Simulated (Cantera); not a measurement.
A freely propagating, adiabatic, planar premixed flame of 4.61 % C2H6, 20.7 % O2, 74.7 % N2, unburnt at 300 K and 0.168 atm; mixture-averaged transport, grid criteria slope 0.08 and curve 0.16, no radiation.

Cantera simulation using GRI-Mech 3.0 (53 species, 325 reactions); the numbers are that mechanism's predictions, not measurements. Burning velocities carry a grid error of a few per cent, more on coarse grids.

x: mole fraction of selected species; z is measured from the peak of heat release.

```
z (mm)  T (K)  u (m/s)   x C2H6    x O2     x CH4      x H2    x C2H     x NO
------  -----  -------  -------  ------  --------  --------  -------  -------
-5.69     300    0.484   0.0461   0.207   8.97e-8  0.000373    <1e-8    <1e-8
-3.80     301    0.486   0.0460   0.207   1.74e-6   0.00138    <1e-8    <1e-8
-2.85     305    0.493   0.0460   0.206   9.77e-6   0.00276    <1e-8    <1e-8
-1.90     348    0.566   0.0453   0.202   8.77e-5   0.00587    <1e-8  1.33e-8
-0.949    738     1.22   0.0343   0.171  0.000784    0.0112    <1e-8  3.62e-7
-0.475    [?]     1.93      [?]     [?]       [?]    0.0137    <1e-8      [?]
0        1518     2.60  0.00155  0.0917  0.000866    0.0135  1.57e-7  1.86e-6
0.475    1641     2.81  8.34e-6  0.0690  0.000114   0.00943  9.74e-8  2.95e-6
0.949    1670     2.85  1.50e-8  0.0606   7.55e-6   0.00736    <1e-8  3.72e-6
1.90     1706     2.89    <1e-8  0.0550       [?]   0.00695    <1e-8      [?]
3.80     1752     2.96    <1e-8  0.0521     <1e-8   0.00680    <1e-8  6.46e-6
7.59     1811     3.05    <1e-8  0.0503     <1e-8   0.00588    <1e-8  9.27e-6
15.2     1879     3.15    <1e-8  0.0486     <1e-8   0.00449    <1e-8  1.39e-5
```

Q: Some entries are withheld; supply them.

A: 
- -0.475, T (K): 1147
- -0.475, x C2H6: 0.0168
- -0.475, x O2: 0.133
- -0.475, x CH4: 0.00136
- -0.475, x NO: 9.47e-7
- 1.90, x CH4: 2.39e-8
- 1.90, x NO: 4.77e-6
